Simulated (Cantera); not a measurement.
A freely propagating, adiabatic, planar premixed flame of C2H4 : O2 : N2 = 1 : 2.5 : 9.4 (molar parts), unburnt at 350 K and 5.00 bar; mixture-averaged transport, grid criteria slope 0.08 and curve 0.16, no radiation.

Model: GRI-Mech 3.0 (53 species, 325 reactions), integrated in Cantera. GRI-Mech 3.0 was tuned for natural gas; its chemistry of ethylene as a main component is partial and can be far from experiment. Burning velocities carry a grid error of a few per cent, more on coarse grids.

### Question
How do the results move with these cheaper or finer settings: unity-Lewis-number transport; multicomponent transport; multicomponent+Soret transport; grid criteria slope 0.5, curve 1; grid criteria slope 0.25, curve 0.5; grid criteria slope 0.03, curve 0.06?

### Answer
| setting | laminar burning velocity | thermal thickness | peak x(OH) | peak x(C2H) | grid points |
|---|---|---|---|---|---|
| as above | 86.1 cm/s | 0.0548 mm | 0.00750 | 8.99e-6 | 152 |
| unity-Lewis-number transport | 63.2 cm/s | 0.0640 mm | 0.00794 | 7.43e-6 | 149 |
| multicomponent transport | 86.2 cm/s | 0.0556 mm | 0.00749 | 8.97e-6 | 152 |
| multicomponent+Soret transport | 85.3 cm/s | 0.0555 mm | 0.00752 | 8.81e-6 | 152 |
| grid criteria slope 0.5, curve 1 | 92.6 cm/s | 0.0639 mm | 0.00755 | 8.63e-6 | 38 |
| grid criteria slope 0.25, curve 0.5 | 87.8 cm/s | 0.0576 mm | 0.00753 | 8.86e-6 | 64 |
| grid criteria slope 0.03, curve 0.06 | 85.6 cm/s | 0.0541 mm | 0.00752 | 8.89e-6 | 363 |
The base run took very roughly 8 core-seconds.
Unity Lewis numbers drop preferential diffusion, which matters most where H2 and H carry the flame; Soret adds thermal diffusion.
